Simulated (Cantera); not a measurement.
A freely propagating, adiabatic, planar premixed flame of 4.42 % C₂H₄, 20.1 % O₂, 75.5 % N₂, unburnt at 525 K and 0.286 atm; mixture-averaged transport, grid criteria slope 0.08 and curve 0.16, no radiation.

Cantera simulation using GRI-Mech 3.0 (53 species, 325 reactions); the numbers are that mechanism's predictions, not measurements. GRI-Mech 3.0 was tuned for natural gas; its chemistry of ethylene as a main component is partial and can be far from experiment. Burning velocities carry a grid error of a few per cent, more on coarse grids.

x: mole fraction of selected species; z is measured from the peak of heat release.

```csv
z (mm),T (K),u (m/s),x C₂H₄,x O₂,x O,x H₂,x CH₃,x H
-2.86,525,1.60,0.0441,0.201,<1e-8,?,<1e-8,<1e-8
-1.91,525,1.60,0.0441,0.201,<1e-8,?,2.54e-8,<1e-8
-1.43,527,1.61,0.0441,0.201,<1e-8,?,1.42e-7,<1e-8
-0.954,538,1.64,0.0438,0.200,3.36e-8,?,9.29e-7,5.47e-8
-0.477,726,2.24,0.0381,0.185,6.78e-6,?,9.07e-5,5.40e-5
-0.238,1063,3.32,0.0242,0.156,0.000122,?,0.000412,0.000724
0,1413,4.46,0.00723,0.121,0.00117,?,0.000477,0.00265
0.238,1583,5.02,0.000690,0.0987,0.00457,?,0.000107,0.00489
0.477,1627,5.15,2.50e-5,0.0888,0.00799,?,7.31e-6,0.00664
0.954,1667,5.26,3.51e-8,0.0809,0.0105,0.00459,4.36e-8,0.00848
1.91,1724,5.40,<1e-8,0.0753,0.0110,0.00482,<1e-8,0.00894
3.82,1795,5.59,<1e-8,0.0725,0.00970,0.00445,<1e-8,0.00709
7.63,1875,5.81,<1e-8,0.0712,0.00722,?,<1e-8,0.00434
```

Question: Some entries are withheld; supply them.

Answer: 
- -2.86, x H₂: 0.000140
- -1.91, x H₂: 0.000526
- -1.43, x H₂: 0.00114
- -0.954, x H₂: 0.00251
- -0.477, x H₂: 0.00592
- -0.238, x H₂: 0.00827
- 0, x H₂: 0.00916
- 0.238, x H₂: 0.00729
- 0.477, x H₂: 0.00538
- 7.63, x H₂: 0.00347
